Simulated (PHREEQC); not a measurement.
Predominance of As at 25 °C: total As 8e-05 mol/kgw, in an inert sodium salt; pH is set by adding NaOH or an inert acid, and the ionic strength runs from 0.10 to 0.24 mol/kgw over the map. No CO2 enters from the air. The second axis is pe, inside the stability field of water, with full redox equilibrium. Solids allowed: Arsenolite, As_native. Others were left out.  Each point names the form that holds most of the As.

Computed with PHREEQC (ion-association model, wateq4f.dat).

Task: Which form predominates at each of these points? (1) pH 1, pe 7 (Eh 0.41 V); (2) pH 4, pe 14 (Eh 0.83 V); (3) pH 13, pe -6 (Eh -0.35 V).

Result: (1) H3AsO3 (aq); (2) H2AsO4-; (3) AsO4-3.

Phases and species missing from the database can't appear, and slow reactions may keep a real system off this map.
